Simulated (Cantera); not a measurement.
A closed system holds: 1 mol TiCl4, 1.4 mol H2O, 4.8 mol N2, at 1125 °C and 28.0 Pa.

Cantera equilibrium calculation (NASA polynomials, part measured and part estimated; ideal gas, pure solids and liquids). Rates play no part.

```csv
species,before,after
N2,0.603,0.539
HCl,0.351,0.446
H2O,7.98e-6,0.0112
TiCl4,0.0298,3.91e-8
TiCl3,0.00791,3.01e-8
TiOCl2,2.52e-5,2.88e-8
H2,0.000103,0.00139
Cl2,2.33e-5,2.77e-6
H,2.87e-6,1.05e-5
Cl,0.00808,0.00279
"TiO2(rutile), mol",0.700,1.000
```
Gas species are given as mole fractions.

Name the change that produced these shifts.
A) temperature from 1125 °C to 1577 °C
B) temperature from 1125 °C to 1852 °C
C) H2O from 1.4 to 2.1 mol
D) H2O from 1.4 to 0.51 mol

C, H2O from 1.4 to 2.1 mol
